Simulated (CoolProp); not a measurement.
A single-stage vapour-compression cycle with R1234yf: evaporating at 211.15 K (dew point), condensing at 240.15 K (bubble point), superheat 2 K, subcooling 5 K, compressor efficiency 0.65, no pressure losses. Each further row changes one setting.

Model: reference Helmholtz-energy equation of state, Lemmon 2022, in CoolProp.

| case | cooling COP | pressure ratio | discharge temperature (K) | refrigerating effect (kJ/kg) | volumetric capacity (kJ/m³) |
|---|---|---|---|---|---|
| as stated | 4.39 | 4.64 | 265.1 | 170 | 207 |
| evaporating temperature 216.15 K | 5.54 | 3.44 | 260.3 | 174 | 279 |
| condensing temperature 235.15 K | 5.41 | 3.68 | 257.1 | 176 | 214 |
| subcooling 10 K | 4.55 | 4.64 | 265.1 | 176 | 214 |
| superheat 12 K | 4.37 | 4.64 | 275.8 | 178 | 206 |
| compressor efficiency 0.55 | 3.72 | 4.64 | 273.3 | 170 | 207 |
